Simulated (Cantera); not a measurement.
Source: NASA polynomial tables (part measured, part estimated), evaluated in Cantera. Values are per mole of reaction as written; species without (g) are pure solids or liquids, kept so even where they would boil at 1 bar. TiO: taken at fixed stoichiometry.

Question: Between 300 and 998 K, where is each reaction favourable under standard conditions?
- 2 H2O(g) + TiCl3 → 4 H(g) + 3 Cl(g) + TiO2
- Ti3O5 → O2(g) + 3 TiO

Answer: 
- 2 H2O(g) + TiCl3 → 4 H(g) + 3 Cl(g) + TiO2: ΔG° is 1350 kJ at 300 K and 988 kJ at 998 K; it stays positive (K < 1). ΔH° is 1527 kJ and ΔS° 541 J/K at 998 K.
- Ti3O5 → O2(g) + 3 TiO: ΔG° is 777 kJ at 300 K and 672 kJ at 998 K; it stays positive (K < 1). ΔH° is 815 kJ and ΔS° 142 J/K at 998 K.
